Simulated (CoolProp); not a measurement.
The fluid at 322.8 K and 15 MPa is throttled through a valve to 9.93 MPa with no heat exchange. The same conditions are run with several fluids, on thermodynamics alone (safety and materials aside).

Computed with CoolProp (reference Helmholtz-energy equation of state of each fluid (R1234ze(E): Thol 2016; dodecamethylpentasiloxane (MD3M): Thol 2019; R365MFC: Lemmon 2016; R22: Kamei 1995; R1234yf: Lemmon 2022)).

Task: Rank R1234ze(E), dodecamethylpentasiloxane (MD3M), R365MFC, R22, R1234yf by temperature change (K), highest first.

Result: dodecamethylpentasiloxane (MD3M) (+2.3), R365MFC (+1.4), R1234ze(E) (+0.6), R1234yf (+0.4), R22 (+0.1)

| fluid | final density (kg/m³) |
|---|---|
| R1234ze(E) | 1130 |
| dodecamethylpentasiloxane (MD3M) | 858 |
| R365MFC | 1230 |
| R22 | 1150 |
| R1234yf | 1070 |
